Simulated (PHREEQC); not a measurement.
Acid mine or pickling water: speciation

A made-up water analysis in mg/L, 87 °C, pH 3.7, pe 12.5: Na 671; K 406; Ca 90.5; Mg 20.2; Cl 599; S(6) as SO4 1370; Li 2.89; Ba 2.75; Pb 3.03; Zn 28.9.

Valence states are taken as typed.

All values are PHREEQC results (ion-association model, wateq4f.dat), not measurements.

Each row changes one thing in this solution. Precipitation was switched off in this run.

```tsv
case	ionic strength (mol/kgw)	SO4-2 (mol/kgw)	K+ (mol/kgw)	Ca+2 (mol/kgw)	NaSO4- (mol/kgw)	CaSO4 (mol/kgw)	SI of Anglesite (PbSO4)	SI of Gypsum (CaSO4:2H2O)
as made	0.0543	0.0107	0.00971	0.00143	0.000850	0.000829	-0.55	-0.81
all concentrations times 2 at the same typed pH	0.105	0.0199	0.0189	[?]	[?]	0.00185	-0.28	-0.45
Ca from 90.5 to 181 mg/L	0.0562	[?]	0.00975	0.00295	[?]	0.00158	-0.57	-0.53
```

Fill in the missing entries.


- all concentrations times 2 at the same typed pH, Ca+2 (mol/kgw): 0.00268
- all concentrations times 2 at the same typed pH, NaSO4- (mol/kgw): 0.00249
- Ca from 90.5 to 181 mg/L, SO4-2 (mol/kgw): 0.0101
- Ca from 90.5 to 181 mg/L, NaSO4- (mol/kgw): 0.000796

Some of these states are supersaturated (in Barite, for instance). Constants without temperature data keep their 25 °C values here.
